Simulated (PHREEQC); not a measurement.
0.35 g of hydrous ferric oxide (600 m²/g; 0.2 weak and 0.005 strong sites per Fe, Dzombak-Morel constants, diffuse double layer) in 1 kg of water with 0.001 mol/kgw of an inert sodium salt and 4.6e-06 mol CdCl2, at 25 °C; the pH is set by adding NaOH or the inert anion's acid. Oxygen is held at 0.21 atm. No CO2 enters from the air. Nothing may precipitate in this run.

Base run: PHREEQC, ion-association model, wateq4f.dat. Each further column changes one thing. The table gives surface charge σ (C/m²).

| pH | base | background salt from 0.001 to 0.0001 mol/kgw | oxide from 0.35 to 1.8 g/kgw |
|---|---|---|---|
| 3 | 0.258 | … | 0.279 |
| 4 | 0.121 | 0.075 | 0.138 |
| 5 | 0.051 | 0.022 | 0.056 |
| 6 | 0.019 | … | … |
| 7 | 0.006 | 0.002 | 0.006 |
| 8 | 0.001 | 0.000 | 0.000 |
| 9 | -0.004 | … | -0.004 |

### Question
What belongs in the gaps?

### Answer

- 3, background salt from 0.001 to 0.0001 mol/kgw: 0.233
- 6, background salt from 0.001 to 0.0001 mol/kgw: 0.007
- 6, oxide from 0.35 to 1.8 g/kgw: 0.020
- 9, background salt from 0.001 to 0.0001 mol/kgw: -0.002

The oxide is taken as insoluble; below pH 4 it would dissolve.
